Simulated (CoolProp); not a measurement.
A simple Rankine cycle with CF3OCH3 (HFE-143m): condensing at 301.15 K, boiler at 2.69 MPa, turbine inlet 367.6 K, turbine efficiency 0.6, pump efficiency 0.8, no recuperator. Each further row changes one setting.

Computed with CoolProp (reference Helmholtz-energy equation of state, Akasaka 2012).

```
case                             thermal efficiency (%)  net work (kJ/kg)  heat in (kJ/kg)  turbine exit temperature (K)  volume ratio over the turbine
-------------------------------  ----------------------  ----------------  ---------------  ----------------------------  -----------------------------
as stated                                           7.4              15.3              205                         314.3                           5.41
turbine inlet 387.6 K                               ___              18.4              ___                         341.5                           4.89
condensing temperature 293.15 K                     8.4              18.2              217                         308.6                           6.90
boiler pressure 1.88 MPa                            ___              14.1              226                         334.8                           3.26
turbine efficiency 0.5                              6.0              12.3              205                         317.1                           5.49
```

### Question
Complete the blanks.

### Answer

- turbine inlet 387.6 K, thermal efficiency (%): 7.8
- turbine inlet 387.6 K, heat in (kJ/kg): 238
- boiler pressure 1.88 MPa, thermal efficiency (%): 6.2
